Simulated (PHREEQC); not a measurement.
Part of a PHREEQC output (ion-association model, phreeqc.dat) (species under 1e-09 mol/kgw left out):

```
Initial solution 1.

-----------------------------Solution composition------------------------------

	Elements           Molality       Moles

	B                 3.500e-03   3.500e-03
	C(4)              2.900e-01   2.900e-01
	K                 9.800e-01   9.800e-01
	S(6)              2.000e-01   2.000e-01

----------------------------Description of solution----------------------------

                                       pH  =  10.986      Charge balance
                                       pe  =   4.000
    Specific Conductance (µS/cm,  47°C)  = 93486
                        Density (g/cm³)  =   1.04833
                               Volume (L)  =   1.02572
                        Activity of water  =   0.977
                 Ionic strength (mol/kgw)  =   1.254e+00
                       Mass of water (kg)  =   1.000e+00
                 Total alkalinity (eq/kg)  =   5.800e-01
                       Total CO2 (mol/kg)  =   2.900e-01
                       Temperature (°C)  =  47.00
                  Electrical balance (eq)  =  -3.348e-13
 Percent error, 100*(Cat-|An|)/(Cat+|An|)  =  -0.00
                               Iterations  =   9
                                  Total H  = 1.110386e+02
                                  Total O  = 5.719454e+01

----------------------------Distribution of species----------------------------

                                               Log       Log       Log    mole V
   Species          Molality    Activity  Molality  Activity     Gamma  cm³/mol

   OH-             7.823e-03   4.314e-03    -2.107    -2.365    -0.258     -1.15
   H2O             5.551e+01   9.766e-01     1.744    -0.010     0.000     18.21
B             3.500e-03
   H2BO3-          3.473e-03   2.884e-03    -2.459    -2.540    -0.081     (0)
   H3BO3           2.670e-05   3.564e-05    -4.573    -4.448     0.125     40.53
C(4)          2.900e-01
   CO3-2           2.787e-01   4.509e-02    -0.555    -1.346    -0.791     -0.88
   HCO3-           1.130e-02   7.164e-03    -1.947    -2.145    -0.198     29.26
   CO2             1.101e-07   1.470e-07    -6.958    -6.833     0.125     35.51
K             9.800e-01
   K+              8.776e-01   5.054e-01    -0.057    -0.296    -0.240     10.46
   KSO4-           1.024e-01   6.495e-02    -0.990    -1.187    -0.198     35.60
S(6)          2.000e-01
   KSO4-           1.024e-01   6.495e-02    -0.990    -1.187    -0.198     35.60
   SO4-2           9.759e-02   1.279e-02    -1.011    -1.893    -0.882     21.06

------------------------------Saturation indices-------------------------------

  Phase               SI** log IAP   log K(320 K,   1 atm)

  CO2(g)           -5.15     -6.83   -1.69  CO2
  H2(g)           -30.08    -33.21   -3.13  H2
  H2O(g)           -0.99     -0.01    0.98  H2O
  O2(g)           -16.35    -19.37   -3.02  O2

**For a gas, SI = log10(fugacity). Fugacity = pressure * phi / 1 atm.
  For ideal gases, phi = 1.
```

What share of the C does its main species hold, and what mean charge does dissolved C carry?

CO3-2 holds 96 % of the C; over all its species the charge per C is -1.96.

This is a speciation only: nothing precipitates in the calculation. The ionic strength is past about 0.7 mol/kgw, beyond the range of this activity model, so the values are rough. Constants without temperature data keep their 25 °C values here. Rows of some solids may be left out of the saturation table. The pe isn't typed and stays at its default of 4, so the indices of metals, sulfur and redox gases mean little. Solids whose constants lack an enthalpy keep their 25 °C log K in the table.
